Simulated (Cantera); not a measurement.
Cantera with NASA thermochemical tables; ideal gases at 1 bar, condensed phases pure. Values are per mole of reaction as written; species without (g) are pure solids or liquids, kept so even where they would boil at 1 bar. NbO: taken at fixed stoichiometry.

Question: Between 975 and 2175 K, where is each reaction favourable under standard conditions?
- 2 Nb2O5 + 3 H2(g) = 3 H2O2(g) + 4 NbO

Answer: 
- 2 Nb2O5 + 3 H2(g) = 3 H2O2(g) + 4 NbO: ΔG° is 1525 kJ at 975 K and 1414 kJ at 2175 K; it stays positive (K < 1). ΔH° is 1389 kJ and ΔS° -12 J/K at 2175 K.
